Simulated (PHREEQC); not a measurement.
PHREEQC input (ion-association model, wateq4f.dat):

```
SOLUTION 1
  temp 91
  units mol/kgw
  pH 7 charge
  Br 0.11
  Na 0.110044
  B 8.8e-05
  Cl 0.036
  Mg 0.018
END
```

Output (species under 1e-12 mol/kgw left out):

```
Initial solution 1.

-----------------------------Solution composition------------------------------

	Elements           Molality       Moles

	B                 8.800e-05   8.800e-05
	Br                1.100e-01   1.100e-01
	Cl                3.600e-02   3.600e-02
	Mg                1.800e-02   1.800e-02
	Na                1.100e-01   1.100e-01

----------------------------Description of solution----------------------------

                                       pH  =   7.011      Charge balance
                                       pe  =   4.000
                        Activity of water  =   0.995
                 Ionic strength (mol/kgw)  =   1.640e-01
                       Mass of water (kg)  =   1.000e+00
                 Total alkalinity (eq/kg)  =   4.400e-05
                       Temperature (°C)  =  91.00
                  Electrical balance (eq)  =  -6.513e-13
 Percent error, 100*(Cat-|An|)/(Cat+|An|)  =  -0.00
                               Iterations  =   4
                                  Total H  = 1.110127e+02
                                  Total O  = 5.550652e+01

----------------------------Distribution of species----------------------------

                                               Log       Log       Log    mole V
   Species          Molality    Activity  Molality  Activity     Gamma  cm³/mol

   OH-             5.699e-06   3.941e-06    -5.244    -5.404    -0.160     (0)
   H+              1.245e-07   9.755e-08    -6.905    -7.011    -0.106      0.00
   H2O             5.551e+01   9.953e-01     1.744    -0.002     0.000     18.68
B             8.800e-05
   H3BO3           8.588e-05   8.919e-05    -4.066    -4.050     0.016     (0)
   H2BO3-          2.118e-06   1.410e-06    -5.674    -5.851    -0.177     (0)
Br            1.100e-01
   Br-             1.100e-01   7.965e-02    -0.959    -1.099    -0.140     (0)
Cl            3.600e-02
   Cl-             3.600e-02   2.503e-02    -1.444    -1.601    -0.158     (0)
Mg            1.800e-02
   Mg+2            1.796e-02   5.582e-03    -1.746    -2.253    -0.508     (0)
   MgOH+           3.631e-05   2.721e-05    -4.440    -4.565    -0.125     (0)
Na            1.100e-01
   Na+             1.100e-01   7.957e-02    -0.958    -1.099    -0.141     (0)

------------------------------Saturation indices-------------------------------

  Phase               SI** log IAP   log K(364 K,   1 atm)

  Brucite          -1.48     11.76   13.24  Mg(OH)2
  H2(g)           -22.02    -25.41   -3.38  H2
  H2O(g)           -0.11     -0.00    0.11  H2O
  Halite           -4.40     -2.70    1.70  NaCl
  O2(g)           -21.02    -24.13   -3.11  O2

**For a gas, SI = log10(fugacity). Fugacity = pressure * phi / 1 atm.
  For ideal gases, phi = 1.
```

No solid was allowed to form. Away from 25 °C the constants follow the database's enthalpies or fits; those with neither stay at their 25 °C values. Rows of some solids may be left out of the saturation table. The pe isn't typed and stays at its default of 4, so the indices of metals, sulfur and redox gases mean little. Solids whose constants lack an enthalpy keep their 25 °C log K in the table.
